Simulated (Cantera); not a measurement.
Input (Python, Cantera) and output of one run.

```python
import numpy as np
import cantera as ct

gas_names = """
    C CF CF2 CF3 CF4 C2 C2F2 C2F4 C3 C4 C5 F F2
""".split()
cond_names = """
    C(gr)
""".split()


# ... load() reads the species with a 1 bar reference pressure and builds the phases ...
atoms = {
    'c-C4F8': {'C': 4, 'F': 8},
}
top_T = {'C(gr)': 4500}  # K; cautious upper limits of use, not melting points


# ... equilibrate(T, P, feed) seeds the gas with the atoms and calls Mixture.equilibrate('TP', solver="vcs", rtol=1e-11, max_steps=5000) ...
results = []
feed = {'c-C4F8': 1}  # mol
T = 1350  # K
P = 133.322  # Pa
mix = equilibrate(T, P, feed)
results.append((T, P, feed, dict(zip(mix.species_names, mix.species_moles))))
x = sorted(zip(gas.X, gas.species_names), reverse=True)
print(f"T = {T:g} K  P = {P:g} Pa  gas = {mix.phase_moles(0):.4g} mol")
print("   x: " + "  ".join(f"{s} {v:.3e}" for v, s in x if v > 0.0001))
print("   condensed (mol): " + ("  ".join(f"{mix.phase(i).name} {mix.phase_moles(i):.4g}"
      for i in range(1, mix.n_phases) if mix.phase_moles(i) > 1e-12) or "none"))
```

Result:

```
T = 1350 K  P = 133.322 Pa  gas = 2 mol
   x: CF4 9.999e-01
   condensed (mol): C(gr) 2
```

Equilibrium computed with Cantera from the NASA thermochemical tables; the gas is ideal and each condensed phase is pure. The feed counts by its element totals alone. Gases not in the tables: C2F6 and larger saturated fluorocarbons.
